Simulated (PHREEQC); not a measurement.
## Metal-bearing waste water: speciation

Make-up at 25 °C: 0.0076 mol NiSO4, 0.034 mol ZnCl2 and 3.2e-05 mol NaHCO3 per kg of water. Closed to the air; pH follows from the charge balance.

The numbers come from PHREEQC with the ion-association model, wateq4f.dat.

Give the saturation index SI = log(IAP/K) of Zn(OH)2-e (Zn(OH)2), Zn4(OH)6SO4 (Zn4(OH)6SO4), before anything precipitates. Which could form?

Zn(OH)2-e -2.03; Zn4(OH)6SO4 -4.85. All of them are undersaturated. (pH 5.71.)
